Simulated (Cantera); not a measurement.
Source: NASA polynomial tables (part measured, part estimated), evaluated in Cantera. Values are per mole of reaction as written; species without (g) are pure solids or liquids, kept so even where they would boil at 1 bar.

6 O(g) + 2 Cr2N = 2 Cr2O3 + N2(g)

```
T (K)  ΔH° (kJ)  ΔS° (J/K)  ΔG° (kJ)  log10 K
-----  --------  ---------  --------  -------
448     -3515.7     -748.8   -3180.2   370.79
498     -3516.7     -750.8   -3142.7   329.63
548     -3517.6     -752.7   -3105.2   295.97
598     -3518.6     -754.3   -3067.5   267.94
648     -3519.4     -755.6   -3029.7   244.22
698     -3520.1     -756.8   -2991.9   223.90
748           …          …         …        …
798     -3521.6     -758.7   -2916.2   190.88
848           …          …         …        …
898     -3523.2     -760.6   -2840.2   165.20
```

Task: Some entries are withheld; supply them.

Result: 
- 748, ΔH° (kJ): -3520.8
- 748, ΔS° (J/K): -757.7
- 748, ΔG° (kJ): -2954.1
- 748, log10 K: 206.28
- 848, ΔH° (kJ): -3522.3
- 848, ΔS° (J/K): -759.6
- 848, ΔG° (kJ): -2878.2
- 848, log10 K: 177.29
